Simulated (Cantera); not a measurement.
Source: NASA polynomial tables (part measured, part estimated), evaluated in Cantera. Values are per mole of reaction as written; species without (g) are pure solids or liquids, kept so even where they would boil at 1 bar.

6 CrN + CrO₃(g) → 3 N₂O(g) + 7 Cr, with ΔH° = 1241.3 kJ and ΔS° = 335.4 J/K at 300 K.

Problem. How far is the shortcut ΔG° ≈ ΔH°(300 K) − T·ΔS°(300 K) from the full temperature-dependent value at 1173, 1198, 1223, 1248, 1273 K?

Solution. 
```
T (K)  shortcut (kJ)  full (kJ)  difference (kJ)  difference in log10 K
-----  -------------  ---------  ---------------  ---------------------
1173           847.9      881.2            -33.3                   1.48
1198           839.5      874.1            -34.5                   1.51
1223           831.1      866.9            -35.8                   1.53
1248           822.8      859.7            -37.0                   1.55
1273           814.4      852.5            -38.2                   1.57
```
The shortcut ignores the heat-capacity change of the reaction.
